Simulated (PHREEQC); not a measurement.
2.4 g of hydrous ferric oxide (600 m²/g; 0.2 weak and 0.005 strong sites per Fe, Dzombak-Morel constants, diffuse double layer) in 1 kg of water with 0.005 mol/kgw of an inert sodium salt and 0.13 mmol/kgw CdCl2 and 7.7 mmol/kgw NaF, at 25 °C; the pH is set by adding NaOH or the inert anion's acid. Oxygen alone is held at its pressure in air (log pO2 = -0.68). No CO2 enters from the air. Nothing may precipitate in this run.

The series has 17 steps of pH, from 3 to 11.

Computed with PHREEQC (ion-association model, wateq4f.dat).

Q: Near which pH is half of the Cd sorbed, and on which side is more sorbed?

A: Near pH 5.7, with more sorbed at higher pH.

Q: Near which pH is half of the F sorbed, and on which side is more sorbed?

A: Near pH 5.1, with more sorbed at lower pH.

Q: At which pH does the surface charge pass through zero?

A: Near pH 7.8.

The oxide is taken as insoluble; below pH 4 it would dissolve.
